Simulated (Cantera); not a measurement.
**Gas-phase reforming**

An isothermal, constant-pressure homogeneous reactor starts with 21.7 % CH4, 78.3 % H2O, at 1750 K and 750 Torr.

Model: GRI-Mech 3.0 (53 species, 325 reactions), integrated in Cantera.

```tsv
t (s)	x CH4	x H2O	x HCO	x CH2CO	x H2O2
7.00e-5	0.214	0.782	4.02e-9	2.43e-9	3.08e-11
0.000150	0.209	0.780	2.10e-8	9.68e-8	6.11e-11
0.000321	0.195	0.774	5.06e-8	2.38e-6	8.38e-11
0.000688	0.170	0.757	4.70e-8	2.16e-5	7.36e-11
0.00147	0.136	0.730	3.20e-8	6.05e-5	5.85e-11
0.00316	0.0983	0.699	2.17e-8	8.90e-5	4.88e-11
0.00676	0.0643	0.665	1.47e-8	0.000102	4.25e-11
0.0145	0.0399	0.627	1.05e-8	9.79e-5	3.72e-11
0.0310	0.0272	0.578	8.68e-9	7.60e-5	2.95e-11
0.0665	0.0212	0.519	8.81e-9	4.63e-5	2.03e-11
0.142	0.0160	0.459	1.03e-8	2.19e-5	1.33e-11
0.305	0.0100	0.409	1.22e-8	7.34e-6	9.30e-12
0.654	0.00436	0.379	1.34e-8	1.31e-6	7.40e-12
1.40	0.000903	0.369	1.37e-8	7.11e-8	6.79e-12
3.00	3.71e-5	0.368	1.38e-8	1.07e-9	6.78e-12
```
x: mole fraction; the columns are a selection and need not sum to one.

Equilibrium at this temperature and pressure: CH4 1.25e-8, H2O 0.367, HCO 1.39e-8, CH2CO <1e-12, H2O2 6.82e-12 (gas phase only).
